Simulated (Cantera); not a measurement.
A perfectly stirred reactor is fed with C₂H₄ : O₂ : N₂ = 1 : 5.08 : 19.1 (molar parts), at 3750 Torr; it is adiabatic with a 325 K inlet, and is followed from long to short residence time, starting on the burning branch (τ in s: 0.082, 0.028, 0.0092, 0.0031, 0.001, 0.00034, 0.00011, 3.8e-05, 1.3e-05).

Computed with Cantera and GRI-Mech 3.0 (53 species, 325 reactions). GRI-Mech 3.0 was tuned for natural gas; its chemistry of ethylene as a main component is partial and can be far from experiment.

Task: Predict: blow-out, bracketed by the residence times tried; x(C₂H₄) at τ = 82.0 ms; x(O₂) at τ = 82.0 ms; x(H₂O) at τ = 82.0 ms; x(CH₂O) at τ = 82.0 ms; x(H₂) at τ = 82.0 ms; x(C₂H₄) at τ = 1.00 ms; x(O₂) at τ = 1.00 ms; x(H₂O) at τ = 1.00 ms; x(CH₂O) at τ = 1.00 ms; x(H₂) at τ = 1.00 ms.

Result: 
```json
{
 "blow_out_bracketed_by_the_residence_times_tried": "burning at 0.110 ms, out at 38.0 µs",
 "x(C₂H₄) at τ = 82.0 ms": "3.70e-6",
 "x(O₂) at τ = 82.0 ms": "0.0825",
 "x(H₂O) at τ = 82.0 ms": "0.0791",
 "x(CH₂O) at τ = 82.0 ms": "2.11e-7",
 "x(H₂) at τ = 82.0 ms": "2.09e-5",
 "x(C₂H₄) at τ = 1.00 ms": "6.12e-5",
 "x(O₂) at τ = 1.00 ms": "0.0840",
 "x(H₂O) at τ = 1.00 ms": "0.0778",
 "x(CH₂O) at τ = 1.00 ms": "5.84e-6",
 "x(H₂) at τ = 1.00 ms": "0.000298"
}
```
